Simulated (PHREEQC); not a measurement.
Part of a PHREEQC output (ion-association model, phreeqc.dat) (species under 1e-09 mol/kgw left out):

```
Initial solution 1.

-----------------------------Solution composition------------------------------

	Elements           Molality       Moles

	B                 8.600e-05   8.600e-05
	N(-3)             7.500e-03   7.500e-03

----------------------------Description of solution----------------------------

                                       pH  =  10.496      Charge balance
                                       pe  =   4.000
    Specific Conductance (µS/cm,  25°C)  = 93
                        Density (g/cm³)  =   0.99700
                               Volume (L)  =   1.00315
                        Activity of water  =   1.000
                 Ionic strength (mol/kgw)  =   4.064e-04
                       Mass of water (kg)  =   1.000e+00
                 Total alkalinity (eq/kg)  =   7.500e-03
                       Temperature (°C)  =  25.00
                  Electrical balance (eq)  =  -4.127e-13
 Percent error, 100*(Cat-|An|)/(Cat+|An|)  =  -0.00
                               Iterations  =   7
                                  Total H  = 1.110358e+02
                                  Total O  = 5.550680e+01

----------------------------Distribution of species----------------------------

                                               Log       Log       Log    mole V
   Species          Molality    Activity  Molality  Activity     Gamma  cm³/mol

   OH-             3.248e-04   3.173e-04    -3.488    -3.498    -0.010     -4.12
   H2O             5.551e+01   9.999e-01     1.744    -0.000     0.000     18.07
B             8.600e-05
   H2BO3-          8.158e-05   7.972e-05    -4.088    -4.098    -0.010     (0)
   H3BO3           4.418e-06   4.418e-06    -5.355    -5.355     0.000     39.23
N(-3)         7.500e-03
   NH3             7.094e-03   7.094e-03    -2.149    -2.149     0.000     24.42
   NH4+            4.064e-04   3.970e-04    -3.391    -3.401    -0.010     17.95

------------------------------Saturation indices-------------------------------

  Phase               SI** log IAP   log K(298 K,   1 atm)

  H2(g)           -29.04    -32.14   -3.10  H2
  H2O(g)           -1.50     -0.00    1.50  H2O
  NH3(g)           -3.95     -2.15    1.80  NH3
  O2(g)           -25.20    -28.09   -2.89  O2

**For a gas, SI = log10(fugacity). Fugacity = pressure * phi / 1 atm.
  For ideal gases, phi = 1.
```

What share of the B does its main species hold, and what mean charge does dissolved B carry?

H2BO3- holds 95 % of the B; over all its species the charge per B is -0.95.

This is a speciation only: nothing precipitates in the calculation. Rows of some solids may be left out of the saturation table. The pe isn't typed and stays at its default of 4, so the indices of metals, sulfur and redox gases mean little. The printed conductance leaves out ions that have no diffusion coefficient in the database.
